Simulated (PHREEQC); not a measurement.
NaOH is added in steps, without added water, to 1 kg of water holding 0.019 mol/kgw HF, 5.7e-05 mol/kgw (CH3)4NF, 2.9e-05 mol/kgw H4SiO4 and 3.7e-05 mol/kgw H3PO4, at 25 °C. Oxygen alone is held at its pressure in air (log pO2 = -0.68). The system is closed to CO2. The run lets SiO2(a) precipitate or redissolve, and no other solid.

Base run: PHREEQC, ion-association model, wateq4f.dat. Each further column changes one thing. The table gives H2PO4- (mol/kgw).

```
NaOH added (mol)      base  Davies equation for every ion  Debye-Hückel limiting law  all activity coefficients set to 1  database phreeqc.dat
----------------  --------  -----------------------------  -------------------------  ----------------------------------  --------------------
0                  2.57e-5                        2.57e-5                    2.58e-5                             2.52e-5               2.54e-5
0.003              2.93e-5                        2.93e-5                    2.94e-5                             2.90e-5               2.90e-5
0.006              3.21e-5                        3.21e-5                    3.21e-5                             3.19e-5               3.19e-5
0.009              3.39e-5                        3.40e-5                    3.40e-5                             3.39e-5               3.38e-5
0.012              3.52e-5                        3.53e-5                    3.53e-5                             3.52e-5               3.52e-5
0.015              3.61e-5                        3.61e-5                    3.61e-5                             3.61e-5               3.61e-5
0.018              3.67e-5                        3.67e-5                    3.67e-5                             3.67e-5               3.67e-5
0.021              2.06e-9                        2.02e-9                    1.89e-9                             2.79e-9               2.07e-9
0.024             6.50e-10                       6.36e-10                   5.74e-10                            9.62e-10              6.49e-10
```

(CH3)4N+ isn't in the database: it is added as a free cation with an ion size of 4 Å. wateq4f.dat counts part of the HF as a dimer, H2F2, which phreeqc.dat doesn't know; its constant is uncertain. H3PO4, which wateq4f.dat lacks, is added to it with the constant of phreeqc.dat. SiF6-2 is the database's only silicon fluoride. phreeqc.dat and wateq4f.dat share most of their constants, so their agreement is no independent check.
